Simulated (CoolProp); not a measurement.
A single-stage vapour-compression cycle with the fluid: evaporating at 201.15 K (dew point), condensing at 247.15 K (bubble point), superheat 5 K, subcooling 2 K, compressor efficiency 0.85, no pressure losses. The same conditions are run with several fluids, on thermodynamics alone (safety and materials aside).

Values from CoolProp's reference Helmholtz-energy equation of state of each fluid (R115: Lemmon 2016; CHF3 (R23): Penoncello 2003; R22: Kamei 1995; R143a: Lemmon and Jacobsen 2000; ethylene: Smukala 2000; C3F8 (R218): Lemmon 2006).

```
fluid        cooling COP  pressure ratio  discharge temperature (K)  refrigerating effect (kJ/kg)  volumetric capacity (kJ/m³)
-----------  -----------  --------------  -------------------------  ----------------------------  ---------------------------
R115                   …            10.0                      261.6                             …                          160
CHF3 (R23)          2.90               …                      305.1                           176                         1330
R22                 3.09            10.8                      319.4                             …                          190
R143a               3.11               …                          …                           189                          249
ethylene            2.74            4.52                      302.7                           316                         2710
C3F8 (R218)         2.90            11.0                          …                          78.4                          128
```

Task: Fill in the missing entries.

Result: 
- R115, cooling COP: 3.05
- R115, refrigerating effect (kJ/kg): 99.4
- CHF3 (R23), pressure ratio: 6.58
- R22, refrigerating effect (kJ/kg): 207
- R143a, pressure ratio: 9.51
- R143a, discharge temperature (K): 284.8
- C3F8 (R218), discharge temperature (K): 250.3
